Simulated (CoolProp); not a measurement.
The fluid at 293.15 K and 0.856 MPa (gas) is heated at constant pressure to 314 K. The same conditions are run with several fluids, on thermodynamics alone (safety and materials aside).

Model: reference Helmholtz-energy equation of state of each fluid (carbonyl sulfide: Lemmon 2006; CHF3 (R23): Penoncello 2003; normal hydrogen: Leachman 2009; CF4 (R14): Platzer 1990; CH3F (R41): Lemmon 2006), in CoolProp. The equations of Platzer and Polt are older, rougher fits.

```tsv
fluid	heat (kJ/kg)	final density (kg/m³)
carbonyl sulfide	16.8	21.6
CHF3 (R23)	16.8	24.3
normal hydrogen	299	0.658
CF4 (R14)	15.0	29.6
CH3F (R41)	26.4	11.9
```
